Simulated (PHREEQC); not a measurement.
Solution (85 °C): 0.00092 mol/kgw HBr, 0.0014 mol/kgw AlCl3 and 0.054 mol/kgw MgCl2. Closed to the air; pH follows from the charge balance.

Computed with PHREEQC (ion-association model, wateq4f.dat).

### Question
Give the saturation index SI = log(IAP/K) of Boehmite (AlOOH), Gibbsite (Al(OH)3), Al(OH)3(a) (Al(OH)3), before anything precipitates. Which could form?

### Answer
Boehmite +0.15; Gibbsite -0.03; Al(OH)3(a) -2.27. Supersaturated: Boehmite. (pH 3.05.)

Away from 25 °C the constants follow the database's enthalpies or fits; those with neither stay at their 25 °C values.
